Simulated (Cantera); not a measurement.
Feed: 1 mol acetone, 0.34 mol CO2, 9.8 mol H2, 0.093 mol H2O, held at 1050 °C and 1.00 Torr.

Cantera equilibrium calculation (NASA polynomials, part measured and part estimated; ideal gas, pure solids and liquids). Candidate condensed phases: C, C6H6, C7H8, C8H18, H2O; 110 gas species. The feed counts by its element totals alone. Kinetics and transport are ignored.

Base state: H2 0.879, CO 0.121, H 4.08e-5 (mole fractions); condensed: C(graphite).

Task: What changes in the equilibrium state with this change: temperature from 1050 °C to 375 °C?

Result: 
```json
[
 {"species": "H2", "before": "0.879", "after": "0.863"},
 {"species": "H2O", "before": "1.04e-6", "after": "0.0650"},
 {"species": "CH4", "before": "7.00e-6", "after": "0.0270"},
 {"species": "CO", "before": "0.121", "after": "0.0206"},
 {"species": "CO2", "before": "7.69e-8", "after": "0.0247"},
 {"species": "H", "before": "4.08e-5", "after": "<1e-9"},
 {"species": "C(graphite), mol", "before": "1.57", "after": "2.39"}
]
```
